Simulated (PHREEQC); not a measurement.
**Polishing slurry liquid (model solution)**

Dissolve 0.46 mol HNO3, 0.0006 mol Fe(NO3)3 and 0.037 mol KH2PO4 per kg of water at 90 °C. It is in equilibrium with CO2 at log p = -3.4 (atm). Otherwise closed; pH follows from the charge balance.

Computed with PHREEQC (ion-association model, wateq4f.dat).

Q: Give the saturation index SI = log(IAP/K) of Goethite (FeOOH), Hematite (Fe2O3), Strengite (FePO4:2H2O), before anything precipitates. Which could form?

A: Goethite -1.64; Hematite -1.01; Strengite -0.68. All of them are undersaturated. (pH 0.50.)

H3PO4, which wateq4f.dat lacks, is added to it with the constant of phreeqc.dat. At this temperature some constants are extrapolated from 25 °C, and those without enthalpy data are left unchanged.
